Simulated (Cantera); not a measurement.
Charge: 1 mol CHF3, 9.8 mol H2, at 2148 K and 3.20 Pa.

Method: chemical equilibrium by Gibbs-energy minimisation in Cantera with the NASA 1993 tables (ideal gas, pure condensed phases). Candidate condensed phases: C, C6H6, C7H8, C8H18; 95 gas species. Rates play no part.

Base state: H 0.442, H2 0.359, HF 0.198, C2H2 (acetylene) 0.000688, F 0.000175, C3 2.57e-5, C2H 2.53e-5, C 1.85e-5 (mole fractions); condensed: C(graphite).

What changes in the equilibrium state with this change: H2 from 9.8 to 0.11 mol?


```json
[
 {"species": "F", "before": "0.000175", "after": "0.560"},
 {"species": "HF", "before": "0.198", "after": "0.414"},
 {"species": "CF2", "before": "1.93e-9", "after": "0.0198"},
 {"species": "H", "before": "0.442", "after": "0.000289"},
 {"species": "H2", "before": "0.359", "after": "1.54e-7"},
 {"species": "C2H2 (acetylene)", "before": "0.000688", "after": "<1e-9"},
 {"species": "CF3", "before": "<1e-9", "after": "1.79e-5"},
 {"species": "CF4", "before": "<1e-9", "after": "1.04e-5"},
 {"species": "CF", "before": "1.60e-6", "after": "0.00512"},
 {"species": "C(graphite), mol", "before": "0.977", "after": "0.926"}
]
```
